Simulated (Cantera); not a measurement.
What does this Cantera script print?

```python
import numpy as np
import cantera as ct

gas_names = """
    B2O3 N NO2 O3 NO
""".split()
cond_names = """
    B(b) B(L) BN(s)
""".split()


def load(file, names, dense=False):
    # The tables refer to 1 bar. Condensed volumes are neglected.
    table = {s.name: s for s in ct.Species.list_from_file(file)}
    out = []
    for n in names:
        d = dict(table[n].input_data)
        d["thermo"] = dict(d["thermo"], **{"reference-pressure": 1e5})
        if dense:
            d["equation-of-state"] = {"model": "constant-volume", "density": "1e6 g/cm^3"}
        out.append(ct.Species.from_dict(d))
    return out


species = {s.name: s for s in load("nasa_gas.yaml", gas_names) + load("nasa_condensed.yaml", cond_names)}
# Each term lists the table entries of one substance; the one whose range holds T is used.
reactions = {
    '2 B2O3(g) + 3 N(g) = 3 NO2(g) + 4 B':
        [(-2, ['B2O3']), (-3, ['N']), (3, ['NO2']), (4, ['B(b)', 'B(L)'])],
    '5 O3(g) + 6 BN = 6 NO(g) + 3 B2O3(g)':
        [(-5, ['O3']), (-6, ['BN(s)']), (6, ['NO']), (3, ['B2O3'])],
}


def pick(names, T):
    return next(species[n] for n in names if species[n].thermo.min_temp <= T <= species[n].thermo.max_temp)


results = []
for label, terms in reactions.items():
    print(label)
    print("     T/K   dH/kJ  dS/(J/K)   dG/kJ   log10 K")
    for T in [1250, 1350, 1450, 1550, 1650, 1750, 1850, 1950, 2050, 2150, 2250]:
        used = [(nu, pick(names, T)) for nu, names in terms]
        dH = sum(nu * s.thermo.h(T) for nu, s in used) / 1e6
        dS = sum(nu * s.thermo.s(T) for nu, s in used) / 1e3
        dG = dH - T * dS / 1e3
        logK = -dG * 1e6 / (ct.gas_constant * T * np.log(10))
        results.append((label, T, dH, dS, dG, logK, [s.name for _, s in used]))
        print(f"{T:8g} {dH:8.1f} {dS:8.1f} {dG:8.1f} {logK:8.2f}")
```

Output:

```
2 B2O3(g) + 3 N(g) = 3 NO2(g) + 4 B
     T/K   dH/kJ  dS/(J/K)   dG/kJ   log10 K
    1250    350.9   -300.4    726.3   -30.35
    1350    351.9   -299.6    756.3   -29.26
    1450    353.1   -298.8    786.3   -28.32
    1550    354.4   -297.9    816.1   -27.50
    1650    355.9   -296.9    845.8   -26.78
    1750    357.5   -296.0    875.5   -26.13
    1850    359.4   -294.9    905.0   -25.55
    1950    361.3   -293.9    934.5   -25.03
    2050    363.5   -292.8    963.8   -24.56
    2150    365.8   -291.7    993.0   -24.13
    2250    368.3   -290.6   1022.1   -23.73
5 O3(g) + 6 BN = 6 NO(g) + 3 B2O3(g)
     T/K   dH/kJ  dS/(J/K)   dG/kJ   log10 K
    1250  -1188.7    814.5  -2206.8    92.22
    1350  -1194.2    810.3  -2288.1    88.53
    1450  -1200.1    806.0  -2368.9    85.34
    1550  -1206.6    801.7  -2449.3    82.54
    1650  -1213.8    797.2  -2529.2    80.07
    1750  -1221.7    792.6  -2608.7    77.86
    1850  -1230.5    787.7  -2687.7    75.89
    1950  -1240.3    782.5  -2766.3    74.10
    2050  -1251.0    777.2  -2844.2    72.47
    2150  -1262.8    771.6  -2921.7    70.98
    2250  -1275.6    765.8  -2998.5    69.61
```

Source: NASA polynomial tables (part measured, part estimated), evaluated in Cantera. Condensed species are held in their standard states even where they would react or evaporate.
